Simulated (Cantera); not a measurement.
Predominance diagram of Ba at 1300 K against the partial pressures of O₂ and F₂ (log10, bar). Source: NASA polynomial tables (part measured, part estimated), evaluated in Cantera. Candidates: Ba(l), BaF₂(s), BaO(s). Only these pure phases compete in this equilibrium. Not in the tables: the peroxide, oxide halides.

**Question.** Which phase is stable at these pairs, and which metal-bearing vapour leads over it? (-13.1, -5.8); (-8.4, -5.8); (-11.5, -17.5); (-11.5, 0); (0.2, -8.8); (-1.3, -26.2); (-7.6, -8.8)

**Answer.** 
```json
[
 {"log p(O₂)": "-13.1", "log p(F₂)": "-5.8", "phase": "BaF₂(s)", "chief vapour": "BaF₂", "log p (bar)": "-6.4"},
 {"log p(O₂)": "-8.4", "log p(F₂)": "-5.8", "phase": "BaF₂(s)", "chief vapour": "BaF₂", "log p (bar)": "-6.4"},
 {"log p(O₂)": "-11.5", "log p(F₂)": "-17.5", "phase": "BaF₂(s)", "chief vapour": "BaF₂", "log p (bar)": "-6.4"},
 {"log p(O₂)": "-11.5", "log p(F₂)": "0", "phase": "BaF₂(s)", "chief vapour": "BaF₂", "log p (bar)": "-6.4"},
 {"log p(O₂)": "0.2", "log p(F₂)": "-8.8", "phase": "BaF₂(s)", "chief vapour": "BaF₂", "log p (bar)": "-6.4"},
 {"log p(O₂)": "-1.3", "log p(F₂)": "-26.2", "phase": "BaO(s)", "chief vapour": "BaF₂", "log p (bar)": "-9.1"},
 {"log p(O₂)": "-7.6", "log p(F₂)": "-8.8", "phase": "BaF₂(s)", "chief vapour": "BaF₂", "log p (bar)": "-6.4"}
]
```
